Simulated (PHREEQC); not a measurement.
PHREEQC input (ion-association model, wateq4f.dat):

```
SOLUTION 1
  temp 85
  units mol/kgw
  pH 7 charge
  N(5) 0.089
  Cu(2) 0.014
END
```

Output (species under 1e-10 mol/kgw left out):

```
Initial solution 1.

-----------------------------Solution composition------------------------------

	Elements           Molality       Moles

	Cu(2)             1.400e-02   1.400e-02
	N(5)              8.900e-02   8.900e-02

----------------------------Description of solution----------------------------

                                       pH  =   1.308      Charge balance
                                       pe  =   4.000
                        Activity of water  =   0.997
                 Ionic strength (mol/kgw)  =   1.030e-01
                       Mass of water (kg)  =   1.000e+00
                 Total alkalinity (eq/kg)  =  -6.100e-02
                       Temperature (°C)  =  85.00
                  Electrical balance (eq)  =   9.239e-11
 Percent error, 100*(Cat-|An|)/(Cat+|An|)  =   0.00
                               Iterations  =  10
                                  Total H  = 1.110734e+02
                                  Total O  = 5.577322e+01

----------------------------Distribution of species----------------------------

                                               Log       Log       Log    mole V
   Species          Molality    Activity  Molality  Activity     Gamma  cm³/mol

   H+              6.100e-02   4.916e-02    -1.215    -1.308    -0.094      0.00
   H2O             5.551e+01   9.972e-01     1.744    -0.001     0.000     18.60
Cu(2)         1.400e-02
   Cu+2            1.400e-02   4.980e-03    -1.854    -2.303    -0.449     (0)
   CuOH+           1.360e-09   1.010e-09    -8.866    -8.996    -0.129     (0)
   Cu2(OH)2+2      1.968e-10   6.362e-11    -9.706   -10.196    -0.490     (0)
N(5)          8.900e-02
   NO3-            8.900e-02   6.450e-02    -1.051    -1.190    -0.140     (0)

------------------------------Saturation indices-------------------------------

  Phase               SI** log IAP   log K(358 K,   1 atm)

  Cu(OH)2          -6.46      0.31    6.77  Cu(OH)2
  Cu2(OH)3NO3      -8.98     -1.87    7.11  Cu2(OH)3NO3
  H2(g)           -10.62    -13.98   -3.37  H2
  H2O(g)           -0.22     -0.00    0.22  H2O
  O2(g)           -45.19    -48.30   -3.11  O2
  Tenorite         -5.44      0.31    5.75  CuO

**For a gas, SI = log10(fugacity). Fugacity = pressure * phi / 1 atm.
  For ideal gases, phi = 1.
```

No solid was allowed to form. Species that the database lacks are ignored. Away from 25 °C the constants follow the database's enthalpies or fits; those with neither stay at their 25 °C values. Rows of some solids may be left out of the saturation table. The pe isn't typed and stays at its default of 4, so the indices of metals, sulfur and redox gases mean little. Solids whose constants lack an enthalpy keep their 25 °C log K in the table.
